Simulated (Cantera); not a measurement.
A Cantera script and its output.

```python
import numpy as np
import cantera as ct

gas = ct.Solution("gri30.yaml")
gas.TPX = 625, 500000, {'C2H6': 1, 'O2': 5.74, 'N2': 18.9}
inlet = ct.Reservoir(gas, clone=True)
gas.equilibrate("HP")  # start burning
reactor = ct.IdealGasConstPressureReactor(gas, energy="on", clone=False)
exhaust = ct.Reservoir(gas, clone=True)
tau = [0.13, 0.057, 0.025, 0.011, 0.0048, 0.0021, 0.00093, 0.00041, 0.00018, 7.9e-05, 3.5e-05, 1.5e-05, 6.7e-06][0]
for a, b in ((inlet, reactor), (reactor, exhaust)):
    ct.MassFlowController(a, b, mdot=lambda t: reactor.mass / tau)
net = ct.ReactorNet([reactor])
show = ['C2H6', 'O2', 'NO', 'O', 'HO2', 'H2']

rows = []
print(f"{'tau/s':>10s}{'T/K':>9s}" + "".join(f"{s:>11s}" for s in show))
for tau in [0.13, 0.057, 0.025, 0.011, 0.0048, 0.0021, 0.00093, 0.00041, 0.00018, 7.9e-05, 3.5e-05, 1.5e-05, 6.7e-06]:
    net.initial_time = 0.0
    net.advance(30 * tau)
    before = gas.X
    net.advance(40 * tau)
    drift = np.max(np.abs(gas.X - before) / (gas.X + 1e-9))
    rows.append([gas.T, *gas[show].X, drift])
    print(f"{tau:10.3e}{gas.T:9.1f}" + "".join(f"{x:11.3e}" for x in gas[show].X))
```

Output:

```
     tau/s      T/K       C2H6         O2         NO          O        HO2         H2
 1.300e-01   2079.4  1.006e-07  8.479e-02  1.080e-03  1.664e-04  3.185e-06  9.668e-05
 5.700e-02   2079.7  2.236e-07  8.505e-02  5.757e-04  1.784e-04  3.286e-06  1.047e-04
 2.500e-02   2078.8  4.886e-07  8.520e-02  3.081e-04  2.023e-04  3.481e-06  1.213e-04
 1.100e-02   2076.1  1.031e-06  8.531e-02  1.775e-04  2.513e-04  3.893e-06  1.551e-04
 4.800e-03   2070.6  2.099e-06  8.543e-02  1.134e-04  3.484e-04  4.774e-06  2.209e-04
 2.100e-03   2061.1  4.085e-06  8.563e-02  7.958e-05  5.229e-04  6.516e-06  3.382e-04
 9.300e-04   2046.1  7.668e-06  8.601e-02  5.791e-05  8.038e-04  9.666e-06  5.283e-04
 4.100e-04   2022.9  1.437e-05  8.673e-02  4.107e-05  1.222e-03  1.518e-05  8.207e-04
 1.800e-04   1987.6  2.764e-05  8.812e-02  2.768e-05  1.771e-03  2.467e-05  1.242e-03
 7.900e-05   1934.2  5.703e-05  9.081e-02  1.737e-05  2.331e-03  4.161e-05  1.811e-03
 3.500e-05   1847.2  1.435e-04  9.667e-02  8.610e-06  2.420e-03  7.819e-05  2.606e-03
 1.500e-05    625.0  3.900e-02  2.239e-01  1.503e-21  8.010e-29  4.717e-19  8.325e-18
 6.700e-06    625.0  3.900e-02  2.239e-01  9.721e-24  3.573e-29  3.055e-21  5.385e-20
```

Computed with Cantera and GRI-Mech 3.0 (53 species, 325 reactions).
